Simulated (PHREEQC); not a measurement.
Na2CO3 is added in steps, without added water, to 1 kg of water holding 0.001 mol LiOH and 0.00089 mol H4SiO4, at 29 °C. O2 is buffered at 0.21 atm. The system is closed to CO2. Only these solids could form: SiO2(a), Nahcolite, Natron.

Base run: PHREEQC, ion-association model, wateq4f.dat. Each further column changes one thing. The table gives pH.

```tsv
Na2CO3 added (mol)	base	LiOH from 0.001 to 0.0011 mol/kgw	LiOH from 0.001 to 0.005 mol/kgw	LiOH left out	no solid may form
0	10.33	10.42	11.45	6.39	10.33
0.0004406	10.46	10.53	11.45	9.52	10.46
0.0008812	10.55	10.60	11.45	9.87	10.55
0.001469	10.62	10.66	11.45	10.11	10.62
0.001909	10.66	10.70	11.45	10.22	10.66
0.00235	10.69	10.72	11.45	10.30	10.69
0.002791	10.72	10.75	11.45	10.36	10.72
0.003231	10.74	10.77	11.44	10.41	10.74
0.003819	10.77	10.79	11.44	10.46	10.77
0.004259	10.78	10.81	11.44	10.50	10.78
0.0047	10.80	10.82	11.44	10.53	10.80
```
